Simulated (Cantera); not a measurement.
## Adiabatic ignition

An adiabatic, constant-pressure homogeneous reactor starts with 5.40 % CH₄, 0.383 % C₂H₆, 20.2 % O₂, 64.8 % N₂, 9.18 % CO₂, equivalence ratio 0.60, at 1223 K and 420 Torr.

Cantera simulation using GRI-Mech 3.0 (53 species, 325 reactions); the numbers are that mechanism's predictions, not measurements.

| t (s) | T (K) | x CH₄ | x C₂H₆ | x O₂ | x HCO | x CH₂CO | x H₂O₂ |
|---|---|---|---|---|---|---|---|
| 4.00e-6 | 1223 | 0.0540 | 0.00383 | 0.202 | <1e-12 | <1e-12 | <1e-12 |
| 1.94e-5 | 1223 | 0.0540 | 0.00383 | 0.202 | <1e-12 | <1e-12 | 2.11e-11 |
| 9.43e-5 | 1223 | 0.0540 | 0.00383 | 0.202 | <1e-12 | <1e-12 | 6.24e-10 |
| 0.000458 | 1223 | 0.0540 | 0.00383 | 0.202 | 1.13e-12 | 2.58e-11 | 2.46e-8 |
| 0.00222 | 1223 | 0.0539 | 0.00379 | 0.202 | 2.83e-10 | 4.95e-8 | 6.83e-7 |
| 0.0108 | 2295 | <1e-12 | <1e-12 | 0.0824 | 5.14e-10 | <1e-12 | 1.01e-7 |
| 0.0524 | 2303 | <1e-12 | <1e-12 | 0.0810 | 3.90e-10 | <1e-12 | 1.08e-7 |
| 0.254 | 2295 | <1e-12 | <1e-12 | 0.0784 | 3.65e-10 | <1e-12 | 1.04e-7 |
| 1.24 | 2294 | <1e-12 | <1e-12 | 0.0780 | 3.60e-10 | <1e-12 | 1.03e-7 |
| 6.00 | 2294 | <1e-12 | <1e-12 | 0.0780 | 3.60e-10 | <1e-12 | 1.03e-7 |
x: mole fraction; the columns are a selection and need not sum to one.

- time of steepest temperature rise: 8.14 ms
- temperature at 6.00 s: 2294 K
- equilibrium temperature: 2294 K
- x(CH₄) at 6.00 s: <1e-12 (gas-phase equilibrium <1e-12)
- x(C₂H₆) at 6.00 s: <1e-12 (gas-phase equilibrium <1e-12)
- x(O₂) at 6.00 s: 0.0780 (gas-phase equilibrium 0.0780)
